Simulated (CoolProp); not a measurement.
A single-stage vapour-compression cycle with the fluid: evaporating at 259.15 K (dew point), condensing at 302.15 K (bubble point), superheat 8 K, subcooling 0 K, compressor efficiency 0.6, no pressure losses. The same conditions are run with several fluids, on thermodynamics alone (safety and materials aside).

The numbers come from the reference Helmholtz-energy equation of state of each fluid (vinyl chloride: Thol 2022; R1224YDZ: Akasaka 2023; CH3F (R41): Lemmon 2006; R143a: Lemmon and Jacobsen 2000; R245ca: Zhou 2016; R1234ze(E): Thol 2016) in CoolProp.

```tsv
fluid	cooling COP	pressure ratio	discharge temperature (K)	refrigerating effect (kJ/kg)	volumetric capacity (kJ/m³)
vinyl chloride	3.11	4.40	?	297	866
R1224YDZ	3.05	?	330.7	140	274
CH3F (R41)	2.39	3.07	?	265	?
R143a	2.76	3.58	333.6	142	2350
R245ca	3.07	7.02	332.5	174	176
R1234ze(E)	?	?	328.6	142	953
```

### Question
Complete the blanks.

### Answer

- vinyl chloride, discharge temperature (K): 376.5
- R1224YDZ, pressure ratio: 5.93
- CH3F (R41), discharge temperature (K): 373.5
- CH3F (R41), volumetric capacity (kJ/m³): 6840
- R1234ze(E), cooling COP: 2.94
- R1234ze(E), pressure ratio: 4.49
